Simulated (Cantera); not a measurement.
What does this Cantera script print?

```python
import numpy as np
import cantera as ct

gas = ct.Solution("gri30.yaml")
gas.TPX = 673, 500000, {'C2H6': 1, 'O2': 3.68, 'N2': 13.9}
flame = ct.FreeFlame(gas, width=0.013)
flame.set_refine_criteria(ratio=3, slope=0.08, curve=0.16)
flame.transport_model = "unity-Lewis-number"
flame.solve(loglevel=0, auto=True)
z, T = flame.grid, flame.T
thick = (T[-1] - T[0]) / np.gradient(T, z).max()
show = ['C2H6', 'O2', 'H2O', 'HCN', 'C2H', 'CO']
print(f"laminar burning velocity  {flame.velocity[0] * 100:.3f} cm/s")
print(f"burnt temperature         {T[-1]:.1f} K")
print(f"thermal thickness         {thick * 1e3:.4f} mm")
print(f"grid points               {len(z)}")
z0 = z[flame.heat_release_rate.argmax()]
print(f"{'z/mm':>9s}{'T/K':>9s}{'u/(m/s)':>9s}" + "".join(f"{s:>11s}" for s in show))
rows = []
for k in (-3, -2, -1.5, -1, -0.5, -0.25, 0, 0.25, 0.5, 1, 2, 4, 8):
    zz = z0 + k * thick
    rows.append([k * thick, np.interp(zz, z, T), np.interp(zz, z, flame.velocity),
                 *(np.interp(zz, z, flame.X[gas.species_index(s)]) for s in show)])
    print(f"{rows[-1][0] * 1e3:9.3f}{rows[-1][1]:9.1f}{rows[-1][2]:9.3f}" + "".join(f"{x:11.3e}" for x in rows[-1][3:]))
```

Result:

```
laminar burning velocity  96.095 cm/s
burnt temperature         2460.1 K
thermal thickness         0.0792 mm
grid points               143
     z/mm      T/K  u/(m/s)       C2H6         O2        H2O        HCN        C2H         CO
   -0.238    674.0    0.962  5.377e-02  1.980e-01  9.556e-05  3.103e-09  3.272e-23  3.911e-05
   -0.158    677.9    0.968  5.358e-02  1.975e-01  4.731e-04  1.536e-08  2.898e-21  1.936e-04
   -0.119    690.8    0.987  5.294e-02  1.961e-01  1.723e-03  5.594e-08  1.962e-19  7.051e-04
   -0.079    760.6    1.091  4.944e-02  1.884e-01  8.542e-03  2.774e-07  2.633e-16  3.496e-03
   -0.040   1114.1    1.629  3.122e-02  1.479e-01  4.418e-02  1.438e-06  7.621e-11  1.811e-02
   -0.020   1498.2    2.237  1.236e-02  1.037e-01  8.324e-02  2.776e-06  3.676e-08  3.452e-02
    0.000   1905.7    2.900  5.727e-04  5.678e-02  1.212e-01  4.344e-06  2.165e-06  4.975e-02
    0.020   2081.5    3.167  8.572e-07  3.538e-02  1.333e-01  2.739e-06  7.730e-07  4.555e-02
    0.040   2156.2    3.265  6.173e-10  2.917e-02  1.356e-01  9.011e-07  3.024e-08  3.729e-02
    0.079   2246.1    3.378  1.135e-14  2.443e-02  1.387e-01  9.862e-08  6.083e-11  2.861e-02
    0.158   2335.2    3.488  2.143e-20  2.046e-02  1.432e-01  2.719e-09  3.518e-15  2.153e-02
    0.317   2404.5    3.572  1.615e-26  1.728e-02  1.470e-01  5.011e-11  1.022e-19  1.583e-02
    0.634   2443.7    3.620  3.508e-29  1.532e-02  1.491e-01  3.107e-11  1.283e-21  1.230e-02
```

Detailed kinetics in Cantera: GRI-Mech 3.0 (53 species, 325 reactions). Unity Lewis numbers drop preferential diffusion, which matters most where H2 and H carry the flame. Burning velocities carry a grid error of a few per cent, more on coarse grids.
